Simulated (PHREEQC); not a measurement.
Part of a PHREEQC output (ion-association model, wateq4f.dat) (species under 1e-09 mol/kgw left out):

```
Initial solution 1.

-----------------------------Solution composition------------------------------

	Elements           Molality       Moles

	B                 1.500e-01   1.500e-01
	F                 6.003e-01   6.003e-01
	N(-3)             1.500e-01   1.500e-01
	Tma               3.400e-04   3.400e-04

----------------------------Description of solution----------------------------

                                       pH  =   2.678      Charge balance
                                       pe  =   4.000
                        Activity of water  =   0.995
                 Ionic strength (mol/kgw)  =   1.529e-01
                       Mass of water (kg)  =   1.000e+00
                 Total alkalinity (eq/kg)  =  -4.500e-01
                       Temperature (°C)  =  18.00
                  Electrical balance (eq)  =  -2.185e-11
 Percent error, 100*(Cat-|An|)/(Cat+|An|)  =  -0.00
                               Iterations  =  10
                                  Total H  = 1.116332e+02
                                  Total O  = 5.551661e+01

----------------------------Distribution of species----------------------------

                                               Log       Log       Log    mole V
   Species          Molality    Activity  Molality  Activity     Gamma  cm³/mol

   H+              2.592e-03   2.099e-03    -2.586    -2.678    -0.092      0.00
   H2O             5.551e+01   9.947e-01     1.744    -0.002     0.000     18.04
B             1.500e-01
   BF4-            1.423e-01   1.009e-01    -0.847    -0.996    -0.149     (0)
   BF3OH-          6.003e-03   4.256e-03    -2.222    -2.371    -0.149     (0)
   H3BO3           9.073e-04   9.398e-04    -3.042    -3.027     0.015     (0)
   BF2(OH)2-       8.333e-04   5.908e-04    -3.079    -3.229    -0.149     (0)
   BF(OH)3-        1.337e-06   9.479e-07    -5.874    -6.023    -0.149     (0)
F             6.003e-01
   BF4-            1.423e-01   1.009e-01    -0.847    -0.996    -0.149     (0)
   HF              7.330e-03   7.592e-03    -2.135    -2.120     0.015     (0)
   BF3OH-          6.003e-03   4.256e-03    -2.222    -2.371    -0.149     (0)
   F-              3.736e-03   2.731e-03    -2.428    -2.564    -0.136     (0)
   BF2(OH)2-       8.333e-04   5.908e-04    -3.079    -3.229    -0.149     (0)
   H2F2            1.859e-04   1.926e-04    -3.731    -3.715     0.015     (0)
   HF2-            1.025e-04   7.489e-05    -3.989    -4.126    -0.136     (0)
   BF(OH)3-        1.337e-06   9.479e-07    -5.874    -6.023    -0.149     (0)
N(-3)         1.500e-01
   NH4+            1.500e-01   1.142e-01    -0.824    -0.942    -0.119     (0)
   NH3             1.867e-08   1.867e-08    -7.729    -7.729     0.000     (0)
Tma           3.400e-04
   Tma+            3.400e-04   2.518e-04    -3.469    -3.599    -0.130     (0)

------------------------------Saturation indices-------------------------------

  Phase               SI** log IAP   log K(291 K,   1 atm)

  H2(g)           -13.36    -16.48   -3.12  H2
  H2O(g)           -1.70     -0.00    1.70  H2O
  NH3(g)           -9.64     -7.73    1.91  NH3
  O2(g)           -58.91    -61.75   -2.84  O2

**For a gas, SI = log10(fugacity). Fugacity = pressure * phi / 1 atm.
  For ideal gases, phi = 1.
```

Question: What share of the F does its main species hold, and what mean charge does dissolved F carry?

Answer: BF4- holds 95 % of the F; over all its species the charge per F is -0.25.

This is a speciation only: nothing precipitates in the calculation. (CH3)4N+ isn't in the database: it is added as a free cation with an ion size of 4 Å. Real BF4- forms and hydrolyses slowly; the run takes it at equilibrium. Rows of some solids may be left out of the saturation table. The pe isn't typed and stays at its default of 4, so the indices of metals, sulfur and redox gases mean little. Solids whose constants lack an enthalpy keep their 25 °C log K in the table.
